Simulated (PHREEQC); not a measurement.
Part of a PHREEQC output (Pitzer model, pitzer.dat) (species under 1e-09 mol/kgw left out):

```
Initial solution 1.

-----------------------------Solution composition------------------------------

	Elements           Molality       Moles

	C(4)              6.500e-03   6.500e-03
	Cl                9.100e-02   9.100e-02
	Mg                1.500e-02   1.500e-02
	Na                7.400e-02   7.400e-02

----------------------------Description of solution----------------------------

                                       pH  =  10.500      Charge balance
                                       pe  =   4.000
    Specific Conductance (µS/cm,  25°C)  = 10020
                        Density (g/cm³)  =   1.00142
                               Volume (L)  =   1.00427
                        Activity of water  =   0.997
                 Ionic strength (mol/kgw)  =   1.125e-01
                       Mass of water (kg)  =   1.000e+00
                 Total alkalinity (eq/kg)  =   1.300e-02
                       Total CO2 (mol/kg)  =   6.500e-03
                       Temperature (°C)  =  25.00
                  Electrical balance (eq)  =  -9.764e-15
 Percent error, 100*(Cat-|An|)/(Cat+|An|)  =  -0.00
                               Iterations  =  15
                         Gamma iterations  =   3
                      Osmotic coefficient  =   0.91530
                         Density of water  =   0.99704
                                  Total H  = 1.110138e+02
                                  Total O  = 5.552639e+01

----------------------------Distribution of species----------------------------

                                                    MacInnes  MacInnes
                                MacInnes       Log       Log       Log    mole V
   Species          Molality    Activity  Molality  Activity     Gamma  cm³/mol

   OH-             4.386e-04   3.190e-04    -3.358    -3.496    -0.138     -3.70
   H2O             5.551e+01   9.970e-01     1.744    -0.001     0.000     18.07
C(4)          6.500e-03
   MgCO3           2.962e-03   2.962e-03    -2.528    -2.528     0.000    -17.09
   CO3-2           2.861e-03   8.102e-04    -2.544    -3.091    -0.548     -2.54
   HCO3-           6.772e-04   5.597e-04    -3.169    -3.252    -0.083     25.22
   CO2             3.836e-08   3.898e-08    -7.416    -7.409     0.007     34.43
Cl            9.100e-02
   Cl-             9.100e-02   6.911e-02    -1.041    -1.160    -0.120     18.36
Mg            1.500e-02
   Mg+2            1.180e-02   4.314e-03    -1.928    -2.365    -0.437    -21.10
   MgCO3           2.962e-03   2.962e-03    -2.528    -2.528     0.000    -17.09
   MgOH+           2.387e-04   2.111e-04    -3.622    -3.676    -0.053     (0)
Na            7.400e-02
   Na+             7.400e-02   5.790e-02    -1.131    -1.237    -0.107     -1.07

------------------------------Saturation indices-------------------------------

  Phase               SI** log IAP   log K(298 K,   1 atm)

  Bischofite       -9.29     -4.69    4.59  MgCl2:6H2O
  Brucite           1.52     -9.36  -10.88  Mg(OH)2
  CO2(g)           -5.94     -7.41   -1.47  CO2
  H2O(g)           -1.50     -0.00    1.50  H2O
  Halite           -3.98     -2.40    1.58  NaCl
  Magnesite         2.38     -5.46   -7.83  MgCO3
  MgCl2_2H2O      -19.25     -4.69   14.56  MgCl2:2H2O
  MgCl2_4H2O      -11.67     -4.69    6.98  MgCl2:4H2O
  Nahcolite        -4.09    -14.83  -10.74  NaHCO3
  Natron           -4.75     -5.58   -0.82  Na2CO3:10H2O
  Trona            -9.01    -20.40  -11.38  Na3H(CO3)2:2H2O

**For a gas, SI = log10(fugacity). Fugacity = pressure * phi / 1 atm.
  For ideal gases, phi = 1.
```

### Question
What share of the C does its main species hold, and what mean charge does dissolved C carry?

### Answer
MgCO3 holds 46 % of the C; over all its species the charge per C is -0.98.

No solid was allowed to form. The solution is supersaturated, for example in Brucite, Magnesite (slow to form), so a real one may precipitate; this is no full list. Complexes and solids missing from the database can't appear. Rows of some solids may be left out of the saturation table. The pe isn't typed and stays at its default of 4, so the indices of metals, sulfur and redox gases mean little.
